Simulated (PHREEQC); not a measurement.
Model water analysis in mg/kgw, 20 °C, pH 6.93:

| constituent | mg/kgw |
|---|---|
| Na | 3320 |
| K | 452 |
| Ca | 67.1 |
| Mg | 177 |
| Cl | 4940 |
| S(6) as SO4 | 1380 |
| Alkalinity as HCO3 | 249 |
| Ba | 2.75 |
| Li | 1.35 |

Cl is adjusted to close the charge balance.
Valence states are taken as typed.

Equilibrium calculation in PHREEQC: Pitzer model, pitzer.dat.

**Question.** The ionic strength comes out as 0.198 mol/kgw. What activity coefficients do Ca+2, Cl-, Ba+2, K+, Li+ get?

**Answer.** Ca+2 0.27, Cl- 0.72, Ba+2 0.26, K+ 0.72, Li+ 0.77. Single-ion values are on the MacInnes scale.

No solid was allowed to form. Saturation is exceeded, for instance for Barite; the values hold only as long as no solid forms.
